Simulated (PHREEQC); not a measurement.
Part of a PHREEQC output (ion-association model, phreeqc.dat) (species under 1e-09 mol/kgw left out):

```
Initial solution 1.

-----------------------------Solution composition------------------------------

	Elements           Molality       Moles

	Mn(2)             5.800e-04   5.800e-04
	S(6)              9.980e-03   9.980e-03

----------------------------Description of solution----------------------------

                                       pH  =   1.895      Charge balance
                                       pe  =   4.000
    Specific Conductance (µS/cm,  25°C)  = 5507
                        Density (g/cm³)  =   0.99780
                               Volume (L)  =   1.00322
                        Activity of water  =   1.000
                 Ionic strength (mol/kgw)  =   2.108e-02
                       Mass of water (kg)  =   1.000e+00
                 Total alkalinity (eq/kg)  =  -1.880e-02
                       Temperature (°C)  =  25.00
                  Electrical balance (eq)  =  -5.086e-13
 Percent error, 100*(Cat-|An|)/(Cat+|An|)  =  -0.00
                               Iterations  =   9
                                  Total H  = 1.110312e+02
                                  Total O  = 5.554614e+01

----------------------------Distribution of species----------------------------

                                               Log       Log       Log    mole V
   Species          Molality    Activity  Molality  Activity     Gamma  cm³/mol

   H+              1.436e-02   1.275e-02    -1.843    -1.895    -0.052      0.00
   H2O             5.551e+01   9.996e-01     1.744    -0.000     0.000     18.07
Mn(2)         5.800e-04
   Mn+2            4.382e-04   2.578e-04    -3.358    -3.589    -0.230    -19.36
   MnSO4           1.418e-04   1.425e-04    -3.848    -3.846     0.002     22.54
S(6)          9.980e-03
   SO4-2           5.401e-03   3.108e-03    -2.268    -2.508    -0.240     14.94
   HSO4-           4.437e-03   3.852e-03    -2.353    -2.414    -0.061     40.38
   MnSO4           1.418e-04   1.425e-04    -3.848    -3.846     0.002     22.54

------------------------------Saturation indices-------------------------------

  Phase               SI** log IAP   log K(298 K,   1 atm)

  H2(g)           -11.84    -14.94   -3.10  H2
  H2O(g)           -1.50     -0.00    1.50  H2O
  Hausmannite     -48.64     12.39   61.03  Mn3O4
  Manganite       -19.25      6.09   25.34  MnOOH
  O2(g)           -59.61    -62.50   -2.89  O2
  Pyrochroite     -15.00      0.20   15.20  Mn(OH)2
  Pyrolusite      -29.39     11.99   41.38  MnO2:H2O

**For a gas, SI = log10(fugacity). Fugacity = pressure * phi / 1 atm.
  For ideal gases, phi = 1.
```

**Question.** What share of the Mn does its main species hold, and what mean charge does dissolved Mn carry?

**Answer.** Mn+2 holds 76 % of the Mn; over all its species the charge per Mn is 1.51.

Precipitation was switched off in this run. Rows of some solids may be left out of the saturation table. The pe isn't typed and stays at its default of 4, so the indices of metals, sulfur and redox gases mean little.
